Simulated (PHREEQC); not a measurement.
Part of a PHREEQC output (ion-association model, wateq4f.dat) (species under 1e-09 mol/kgw left out):

```
Initial solution 1.

-----------------------------Solution composition------------------------------

	Elements           Molality       Moles

	Cl                1.200e-01   1.200e-01
	F                 3.500e-03   3.500e-03
	Tma               3.500e-03   3.500e-03

----------------------------Description of solution----------------------------

                                       pH  =   1.021      Charge balance
                                       pe  =   4.000
                        Activity of water  =   0.996
                 Ionic strength (mol/kgw)  =   1.200e-01
                       Mass of water (kg)  =   1.000e+00
                 Total alkalinity (eq/kg)  =  -1.200e-01
                       Temperature (°C)  =  25.00
                  Electrical balance (eq)  =  -3.686e-17
 Percent error, 100*(Cat-|An|)/(Cat+|An|)  =  -0.00
                               Iterations  =  10
                                  Total H  = 1.111324e+02
                                  Total O  = 5.550622e+01

----------------------------Distribution of species----------------------------

                                               Log       Log       Log    mole V
   Species          Molality    Activity  Molality  Activity     Gamma  cm³/mol

   H+              1.165e-01   9.531e-02    -0.934    -1.021    -0.087      0.00
   H2O             5.551e+01   9.959e-01     1.744    -0.002     0.000     18.07
Cl            1.200e-01
   Cl-             1.200e-01   9.008e-02    -0.921    -1.045    -0.125     (0)
F             3.500e-03
   HF              3.404e-03   3.500e-03    -2.468    -2.456     0.012     (0)
   F-              3.275e-05   2.448e-05    -4.485    -4.611    -0.126     (0)
   H2F2            3.105e-05   3.192e-05    -4.508    -4.496     0.012     (0)
   HF2-            4.398e-07   3.288e-07    -6.357    -6.483    -0.126     (0)
Tma           3.500e-03
   Tma+            3.500e-03   2.646e-03    -2.456    -2.577    -0.121     (0)

------------------------------Saturation indices-------------------------------

  Phase               SI** log IAP   log K(298 K,   1 atm)

  H2(g)           -10.04    -13.19   -3.15  H2
  H2O(g)           -1.51     -0.00    1.51  H2O
  O2(g)           -63.11    -66.00   -2.89  O2

**For a gas, SI = log10(fugacity). Fugacity = pressure * phi / 1 atm.
  For ideal gases, phi = 1.
```

Task: What share of the F does its main species hold, and what mean charge does dissolved F carry?

Result: HF holds 97 % of the F; over all its species the charge per F is -0.01.

This is a speciation only: nothing precipitates in the calculation. (CH3)4N+ isn't in the database: it is added as a free cation with an ion size of 4 Å. Rows of some solids may be left out of the saturation table. The pe isn't typed and stays at its default of 4, so the indices of metals, sulfur and redox gases mean little.
